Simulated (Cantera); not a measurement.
Source: NASA polynomial tables (part measured, part estimated), evaluated in Cantera. Values are per mole of reaction as written; species without (g) are pure solids or liquids, kept so even where they would boil at 1 bar.

4 Cu(OH)₂ → H₂(g) + 3 H₂O₂(g) + 2 Cu₂O

```json
[
 {"T (K)": "450", "ΔH° (kJ)": "(withheld)", "ΔS° (J/K)": "(withheld)", "ΔG° (kJ)": "(withheld)", "log10 K": "(withheld)"},
 {"T (K)": "500", "ΔH° (kJ)": "(withheld)", "ΔS° (J/K)": "(withheld)", "ΔG° (kJ)": "(withheld)", "log10 K": "(withheld)"},
 {"T (K)": "550", "ΔH° (kJ)": "1027.3", "ΔS° (J/K)": "527.3", "ΔG° (kJ)": "737.3", "log10 K": "-70.02"},
 {"T (K)": "600", "ΔH° (kJ)": "(withheld)", "ΔS° (J/K)": "(withheld)", "ΔG° (kJ)": "(withheld)", "log10 K": "(withheld)"},
 {"T (K)": "650", "ΔH° (kJ)": "(withheld)", "ΔS° (J/K)": "(withheld)", "ΔG° (kJ)": "(withheld)", "log10 K": "(withheld)"},
 {"T (K)": "700", "ΔH° (kJ)": "1012.8", "ΔS° (J/K)": "504.0", "ΔG° (kJ)": "660.0", "log10 K": "-49.25"}
]
```

Q: What belongs in the gaps?

A: 
- 450, ΔH° (kJ): 1036.7
- 450, ΔS° (J/K): 546.1
- 450, ΔG° (kJ): 790.9
- 450, log10 K: -91.80
- 500, ΔH° (kJ): 1032.0
- 500, ΔS° (J/K): 536.3
- 500, ΔG° (kJ): 763.9
- 500, log10 K: -79.80
- 600, ΔH° (kJ): 1022.5
- 600, ΔS° (J/K): 519.0
- 600, ΔG° (kJ): 711.1
- 600, log10 K: -61.91
- 650, ΔH° (kJ): 1017.7
- 650, ΔS° (J/K): 511.3
- 650, ΔG° (kJ): 685.4
- 650, log10 K: -55.07
